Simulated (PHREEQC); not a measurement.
Predominance of Mn at 25 °C: total Mn 7e-06 mol/kgw, in an inert sodium salt; pH is set by adding NaOH or an inert acid, and the ionic strength runs from 0.0011 to 0.40 mol/kgw over the map. No CO2 enters from the air. The second axis is log10 of total C(4) in mol/kgw; Mn is present as Mn(2), closed to oxygen. Only these solids could form: Rhodochrosite, Pyrochroite.  Each point names the form that holds most of the Mn.

All values are PHREEQC results (ion-association model, wateq4f.dat), not measurements.

Problem. At log total C(4) = -4.67, how does the predominant form change with pH (grid from 2 to 12, step 0.62)?

Solution. Mn+2 at pH 2 to 9.5; Rhodochrosite (solid) at pH 10.12; Pyrochroite (solid) at pH 10.75 to 12.

Problem. At log total C(4) = -3.67, how does the predominant form change with pH (grid from 2 to 12, step 0.62)?

Solution. Mn+2 at pH 2 to 8.25; Rhodochrosite (solid) at pH 8.88 to 10.75; Pyrochroite (solid) at pH 11.38 to 12.

Phases and species missing from the database can't appear, and slow reactions may keep a real system off this map.
